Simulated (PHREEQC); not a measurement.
Consider water at 71 °C with 0.00057 mol/kgw PbCl2. It is in equilibrium with CO2 at log p = -1 (atm). Otherwise closed; pH follows from the charge balance.

Equilibrium calculation in PHREEQC: ion-association model, phreeqc.dat.

### Question
Give the saturation index SI = log(IAP/K) of Pb(OH)2 (Pb(OH)2), Cerussite (PbCO3), before anything precipitates. Which could form?

### Answer
Pb(OH)2 -1.13; Cerussite -0.99. All of them are undersaturated. (pH 4.51.)

Away from 25 °C the constants follow the database's enthalpies or fits; those with neither stay at their 25 °C values.
